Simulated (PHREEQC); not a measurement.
0.022 mol of Quartz (SiO2) reacts with 1 kg of water at 25 °C by the database's rate law, with 45 m² per mol, salt factor 1. O2 is buffered at 0.21 atm. CO2 from the air is kept out. No other solid was allowed to form.

Model: ion-association model, phreeqc.dat, run in PHREEQC.

**Question.** Predict SI of Quartz at time (s) = 50000, 1.26e7, 3.15e7.

**Answer.** 
```
time (s)  SI of Quartz
--------  ------------
50000            -5.02
1.26e7           -2.62
3.15e7           -2.22
```
